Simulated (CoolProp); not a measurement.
The fluid at 293.15 K and 0.786 MPa is throttled through a valve to 0.153 MPa with no heat exchange. The same conditions are run with several fluids, on thermodynamics alone (safety and materials aside).

The numbers come from the reference Helmholtz-energy equation of state of each fluid (propylene glycol: Eisenbach 2021; diethyl ether: Thol 2014; isobutane: Bücker 2006; cyclohexane: Zhou 2014; trans-2-butene: Lemmon 2005) in CoolProp.

| fluid | temperature change (K) | final phase | final density (kg/m³) |
|---|---|---|---|
| propylene glycol | +0.2 | liquid | 1040 |
| diethyl ether | +0.2 | liquid | 713 |
| isobutane | -20.7 | two-phase, vapour fraction 0.138 | 28.9 |
| cyclohexane | +0.3 | liquid | 778 |
| trans-2-butene | -7.8 | two-phase, vapour fraction 0.046 | 73.1 |
